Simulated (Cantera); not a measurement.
# Adiabatic ignition

An adiabatic, constant-volume homogeneous reactor starts with CH₄ : H₂ : O₂ : N₂ = 1 : 0.072 : 5.57 : 20.9 (molar parts), equivalence ratio 0.37, at 1800 K and 1.00 atm.

Detailed kinetics in Cantera: GRI-Mech 3.0 (53 species, 325 reactions).

```json
[
 {"t (s)": "2.00e-6", "T (K)": "1800", "P (bar)": "1.01", "x CH₄": "0.0363", "x H₂": "0.00262", "x O₂": "0.202", "x O": "5.43e-7", "x CH₂CO": "<1e-12", "x OH": "1.01e-6", "x H₂O₂": "7.02e-9"},
 {"t (s)": "7.43e-6", "T (K)": "1800", "P (bar)": "1.01", "x CH₄": "0.0363", "x H₂": "0.00262", "x O₂": "0.202", "x O": "9.36e-7", "x CH₂CO": "1.84e-12", "x OH": "1.96e-6", "x H₂O₂": "3.51e-8"},
 {"t (s)": "2.76e-5", "T (K)": "1800", "P (bar)": "1.01", "x CH₄": "0.0360", "x H₂": "0.00263", "x O₂": "0.202", "x O": "3.42e-6", "x CH₂CO": "3.18e-9", "x OH": "8.01e-6", "x H₂O₂": "1.65e-7"},
 {"t (s)": "0.000102", "T (K)": "2324", "P (bar)": "1.34", "x CH₄": "<1e-12", "x H₂": "0.00330", "x O₂": "0.125", "x O": "0.0163", "x CH₂CO": "1.43e-10", "x OH": "0.0153", "x H₂O₂": "1.43e-7"},
 {"t (s)": "0.000381", "T (K)": "2591", "P (bar)": "1.47", "x CH₄": "<1e-12", "x H₂": "0.00156", "x O₂": "0.123", "x O": "0.00716", "x CH₂CO": "<1e-12", "x OH": "0.0129", "x H₂O₂": "2.29e-7"},
 {"t (s)": "0.00141", "T (K)": "2594", "P (bar)": "1.47", "x CH₄": "<1e-12", "x H₂": "0.00146", "x O₂": "0.122", "x O": "0.00656", "x CH₂CO": "<1e-12", "x OH": "0.0124", "x H₂O₂": "2.40e-7"},
 {"t (s)": "0.00525", "T (K)": "2580", "P (bar)": "1.46", "x CH₄": "<1e-12", "x H₂": "0.00140", "x O₂": "0.118", "x O": "0.00606", "x CH₂CO": "<1e-12", "x OH": "0.0119", "x H₂O₂": "2.31e-7"},
 {"t (s)": "0.0195", "T (K)": "2569", "P (bar)": "1.46", "x CH₄": "<1e-12", "x H₂": "0.00136", "x O₂": "0.115", "x O": "0.00572", "x CH₂CO": "<1e-12", "x OH": "0.0115", "x H₂O₂": "2.24e-7"},
 {"t (s)": "0.0725", "T (K)": "2569", "P (bar)": "1.46", "x CH₄": "<1e-12", "x H₂": "0.00136", "x O₂": "0.115", "x O": "0.00570", "x CH₂CO": "<1e-12", "x OH": "0.0115", "x H₂O₂": "2.24e-7"},
 {"t (s)": "0.269", "T (K)": "2569", "P (bar)": "1.46", "x CH₄": "<1e-12", "x H₂": "0.00136", "x O₂": "0.115", "x O": "0.00570", "x CH₂CO": "<1e-12", "x OH": "0.0115", "x H₂O₂": "2.24e-7"},
 {"t (s)": "1.00", "T (K)": "2569", "P (bar)": "1.46", "x CH₄": "<1e-12", "x H₂": "0.00136", "x O₂": "0.115", "x O": "0.00570", "x CH₂CO": "<1e-12", "x OH": "0.0115", "x H₂O₂": "2.24e-7"}
]
```
x: mole fraction; the columns are a selection and need not sum to one.

The time of steepest temperature rise is 91.3 µs, the temperature at 1.00 s comes out as 2569 K and the equilibrium temperature comes out as 2569 K. The x(CH₄) at 1.00 s comes out as <1e-12 (gas-phase equilibrium <1e-12) and the x(H₂) at 1.00 s comes out as 0.00136 (gas-phase equilibrium 0.00136). The x(O₂) at 1.00 s is 0.115 (gas-phase equilibrium 0.115).
